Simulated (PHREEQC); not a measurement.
Alkaline etch or developer: an equilibrium model

Dissolve 0.0013 mol KOH, 0.25 mol NaAlO2 and 0.00047 mol Na2CO3 per kg of water at 25 °C. Closed to the air; pH follows from the charge balance.

Computed with PHREEQC (ion-association model, phreeqc.dat).

**Question.** Give the saturation index SI = log(IAP/K) of Al(OH)3(a) (Al(OH)3), Gibbsite (Al(OH)3), before anything precipitates. Which could form?

**Answer.** Al(OH)3(a) +0.16; Gibbsite +2.85. Supersaturated: Al(OH)3(a), Gibbsite. (pH 10.96.)
